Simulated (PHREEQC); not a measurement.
Part of a PHREEQC output (ion-association model, phreeqc.dat) (species under 1e-09 mol/kgw left out):

```
Initial solution 1.

-----------------------------Solution composition------------------------------

	Elements           Molality       Moles

	B                 5.200e-05   5.200e-05
	Cl                7.200e-05   7.200e-05
	F                 3.720e-01   3.720e-01
	N(-3)             2.100e-02   2.100e-02
	Si                5.500e-02   5.500e-02

----------------------------Description of solution----------------------------

                                       pH  =   1.140      Charge balance
                                       pe  =   4.000
    Specific Conductance (µS/cm,  18°C)  = 22423
                        Density (g/cm³)  =   1.00443
                               Volume (L)  =   1.00467
                        Activity of water  =   0.996
                 Ionic strength (mol/kgw)  =   1.658e-01
                       Mass of water (kg)  =   1.000e+00
                 Total alkalinity (eq/kg)  =  -3.511e-01
                       Temperature (°C)  =  18.00
                  Electrical balance (eq)  =  -4.051e-11
 Percent error, 100*(Cat-|An|)/(Cat+|An|)  =  -0.00
                               Iterations  =  13
                                  Total H  = 1.112274e+02
                                  Total O  = 5.550622e+01

----------------------------Distribution of species----------------------------

                                               Log       Log       Log    mole V
   Species          Molality    Activity  Molality  Activity     Gamma  cm³/mol

   H+              8.983e-02   7.246e-02    -1.047    -1.140    -0.093      0.00
   H2O             5.551e+01   9.965e-01     1.744    -0.002     0.000     18.04
B             5.200e-05
   BF4-            5.159e-05   3.906e-05    -4.287    -4.408    -0.121     (0)
   BF3OH-          3.887e-07   2.944e-07    -6.410    -6.531    -0.121     (0)
   H3BO3           1.228e-08   1.275e-08    -7.911    -7.894     0.017     38.65
   BF2(OH)2-       9.636e-09   7.296e-09    -8.016    -8.137    -0.121     (0)
Cl            7.200e-05
   Cl-             7.200e-05   5.270e-05    -4.143    -4.278    -0.136     18.15
F             3.720e-01
   SiF6-2          5.500e-02   1.769e-02    -1.260    -1.752    -0.493     43.39
   HF              4.100e-02   4.260e-02    -1.387    -1.371     0.017     12.15
   F-              6.126e-04   4.438e-04    -3.213    -3.353    -0.140     -1.10
   HF2-            9.017e-05   6.828e-05    -4.045    -4.166    -0.121     22.02
   BF4-            5.159e-05   3.906e-05    -4.287    -4.408    -0.121     (0)
   BF3OH-          3.887e-07   2.944e-07    -6.410    -6.531    -0.121     (0)
   BF2(OH)2-       9.636e-09   7.296e-09    -8.016    -8.137    -0.121     (0)
N(-3)         2.100e-02
   NH4+            2.100e-02   1.473e-02    -1.678    -1.832    -0.154     17.97
Si            5.500e-02
   SiF6-2          5.500e-02   1.769e-02    -1.260    -1.752    -0.493     43.39
   H4SiO4          2.722e-08   2.828e-08    -7.565    -7.548     0.017     52.73

------------------------------Saturation indices-------------------------------

  Phase               SI** log IAP   log K(291 K,   1 atm)

  Chalcedony       -3.91     -7.55   -3.63  SiO2
  H2(g)           -10.32    -13.40   -3.08  H2
  H2O(g)           -1.69     -0.00    1.69  H2O
  NH3(g)          -12.10    -10.16    1.95  NH3
  O2(g)           -65.06    -67.90   -2.84  O2
  Quartz           -3.46     -7.55   -4.09  SiO2
  SiO2(a)          -4.77     -7.55   -2.77  SiO2

**For a gas, SI = log10(fugacity). Fugacity = pressure * phi / 1 atm.
  For ideal gases, phi = 1.
```

**Question.** What share of the F does its main species hold, and what mean charge does dissolved F carry?

**Answer.** SiF6-2 holds 89 % of the F; over all its species the charge per F is -0.30.

This is a speciation only: nothing precipitates in the calculation. Species that the database lacks are ignored. SiF6-2 is the database's only silicon fluoride. Real BF4- forms and hydrolyses slowly; the run takes it at equilibrium. Rows of some solids may be left out of the saturation table. The pe isn't typed and stays at its default of 4, so the indices of metals, sulfur and redox gases mean little. The printed conductance leaves out ions that have no diffusion coefficient in the database. Solids whose constants lack an enthalpy keep their 25 °C log K in the table.
